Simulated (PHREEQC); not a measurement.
0.83 g of hydrous ferric oxide (600 m²/g; 0.2 weak and 0.005 strong sites per Fe, Dzombak-Morel constants, diffuse double layer) in 1 kg of water with 0.005 mol/kgw of an inert sodium salt and 7.1e-05 mol/kgw Na2SO4, 2.5e-05 mol/kgw CuSO4 and 5.7e-05 mol/kgw Ag2SO4, at 25 °C; the pH is set by adding NaOH or the inert anion's acid. Oxygen alone is held at its pressure in air (log pO2 = -0.68). No CO2 enters from the air. Nothing may precipitate in this run.

Base run: PHREEQC, ion-association model, wateq4f.dat. Each further column changes one thing. The table gives Ag sorbed (%).

```
pH    base  no electrostatic term (-no_edl)  background salt from 0.005 to 0.0005 mol/kgw  oxide from 0.83 to 4.1 g/kgw  0.0033 mol/kgw MgCl2 added
----  ----  -------------------------------  --------------------------------------------  ----------------------------  --------------------------
3      0.0                              0.0                                           0.0                           0.1                         0.0
4.33   0.7                              0.0                                           1.0                           4.0                         0.0
5      2.9                              0.0                                    (withheld)                          18.1                         0.2
5.67   9.7                              0.5                                    (withheld)                    (withheld)                         0.8
7     35.5                             28.7                                          35.9                          93.7                        12.0
8.33  74.3                             73.9                                          75.0                          99.7                        29.5
9     91.7                       (withheld)                                          92.1                          99.9                        32.6
9.67  98.0                             91.3                                          98.1                         100.0                        37.3
11    99.9                             91.9                                          99.9                         100.0                        40.3
```

Question: Fill in the missing entries.

Answer: 
- 5, background salt from 0.005 to 0.0005 mol/kgw: 3.4
- 5.67, background salt from 0.005 to 0.0005 mol/kgw: 10.3
- 5.67, oxide from 0.83 to 4.1 g/kgw: 48.5
- 9, no electrostatic term (-no_edl): 87.3

The database's constant for dissolved Cu(OH)2 is higher than later reviews accept. The oxide is taken as insoluble; below pH 4 it would dissolve. In at least one series the solution becomes supersaturated in solids that the run did not let form, among them Tenorite.
